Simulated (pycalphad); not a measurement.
Computed with pycalphad from the COST 507 light-alloy database (1999), at 1 atm. The database dates from 1999; later assessments differ in places, in temperatures and in the compounds included. Amounts are mole fractions of atoms.

Q: Give the equilibrium state of Mg-12.06Si-1.02Cu (at.%) at 490 K.

A: 
```
T = 490.00 K, P = 101325 Pa, N = 1 mol of atoms
G = -24126 J/mol, H = -3382 J/mol, S = 42.33 J/(mol K)  (SER reference)
chemical potentials (J/mol): Mg -17331, Si -71315, Cu -45242
phase             fraction      x(Mg)      x(Si)      x(Cu)
HCP_A3              0.6076     1.0000   1.13e-10   5.38e-06
MG2SI               0.3618     0.6667     0.3333       none
CUMG2               0.0306     0.6667       none     0.3333
```

Q: Give the equilibrium state of Mg-12.06Si-1.02Cu (at.%) at 810 K.

A: 
```
T = 810.00 K, P = 101325 Pa, N = 1 mol of atoms
G = -40070 J/mol, H = 6239 J/mol, S = 57.17 J/(mol K)  (SER reference)
chemical potentials (J/mol): Mg -34360, Si -78936, Cu -67077
phase             fraction      x(Mg)      x(Si)      x(Cu)
HCP_A3              0.5557     0.9996   4.47e-06    0.00036
MG2SI               0.3574     0.6667     0.3333       none
LIQUID              0.0869     0.8682     0.0168     0.1151
```

Database names, with the compositions (at.%) that they take in these runs: MG2SI: Mg 67 Si 33; CUMG2: Mg 67 Cu 33. HCP_A3 is hcp. An entry "none" or "no" means that the model of the phase leaves that element out.
